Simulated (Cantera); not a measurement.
A Cantera script and its output.

```python
import numpy as np
import cantera as ct

gas = ct.Solution("gri30.yaml")
gas.TPX = 525, 101325, {'C2H4': 1, 'O2': 2.73, 'N2': 9.82}
flame = ct.FreeFlame(gas, width=0.04)
flame.set_refine_criteria(ratio=3, slope=0.08, curve=0.16)
flame.transport_model = "mixture-averaged"
flame.solve(loglevel=0, auto=True)
z, T = flame.grid, flame.T
thick = (T[-1] - T[0]) / np.gradient(T, z).max()
show = ['C2H4', 'O2', 'HCN', 'CH3', 'C2H6', 'H2O']
print(f"laminar burning velocity  {flame.velocity[0] * 100:.3f} cm/s")
print(f"burnt temperature         {T[-1]:.1f} K")
print(f"thermal thickness         {thick * 1e3:.4f} mm")
print(f"grid points               {len(z)}")
z0 = z[flame.heat_release_rate.argmax()]
print(f"{'z/mm':>9s}{'T/K':>9s}{'u/(m/s)':>9s}" + "".join(f"{s:>11s}" for s in show))
rows = []
for k in (-3, -2, -1.5, -1, -0.5, -0.25, 0, 0.25, 0.5, 1, 2, 4, 8):
    zz = z0 + k * thick
    rows.append([k * thick, np.interp(zz, z, T), np.interp(zz, z, flame.velocity),
                 *(np.interp(zz, z, flame.X[gas.species_index(s)]) for s in show)])
    print(f"{rows[-1][0] * 1e3:9.3f}{rows[-1][1]:9.1f}{rows[-1][2]:9.3f}" + "".join(f"{x:11.3e}" for x in rows[-1][3:]))
```

It prints:

```
laminar burning velocity  229.084 cm/s
burnt temperature         2524.0 K
thermal thickness         0.2181 mm
grid points               151
     z/mm      T/K  u/(m/s)       C2H4         O2        HCN        CH3       C2H6        H2O
   -0.654    525.0    2.291  7.378e-02  2.014e-01  9.049e-13  1.720e-09  6.367e-10  1.618e-06
   -0.436    525.2    2.294  7.373e-02  2.013e-01  2.454e-11  2.963e-08  1.963e-08  2.543e-05
   -0.327    526.1    2.301  7.363e-02  2.009e-01  2.238e-10  1.728e-07  1.966e-07  1.499e-04
   -0.218    536.9    2.356  7.317e-02  1.995e-01  3.545e-09  1.421e-06  3.572e-06  1.267e-03
   -0.109    784.1    3.501  6.376e-02  1.790e-01  2.044e-07  1.955e-04  2.298e-04  1.975e-02
   -0.055   1235.7    5.638  4.035e-02  1.376e-01  1.086e-06  9.801e-04  3.252e-04  5.071e-02
    0.000   1682.9    7.847  1.288e-02  8.888e-02  3.620e-06  1.352e-03  6.107e-05  8.249e-02
    0.055   1945.9    9.167  1.578e-03  5.469e-02  6.496e-06  5.710e-04  1.928e-06  1.017e-01
    0.109   2037.0    9.604  8.070e-05  3.734e-02  5.204e-06  8.674e-05  1.636e-08  1.091e-01
    0.218   2083.1    9.770  8.230e-08  2.587e-02  1.179e-06  6.129e-07  7.609e-13  1.097e-01
    0.436   2132.2    9.933  1.466e-12  2.096e-02  5.471e-08  1.463e-10  3.928e-18  1.075e-01
    0.873   2194.5   10.170  4.301e-18  1.853e-02  4.806e-10  1.661e-14  9.007e-24  1.094e-01
    1.745   2273.4   10.476  7.884e-24  1.622e-02  2.314e-11  7.870e-15  4.342e-29  1.139e-01
```

Cantera simulation using GRI-Mech 3.0 (53 species, 325 reactions); the numbers are that mechanism's predictions, not measurements. GRI-Mech 3.0 was tuned for natural gas; its chemistry of ethylene as a main component is partial and can be far from experiment. Burning velocities carry a grid error of a few per cent, more on coarse grids.
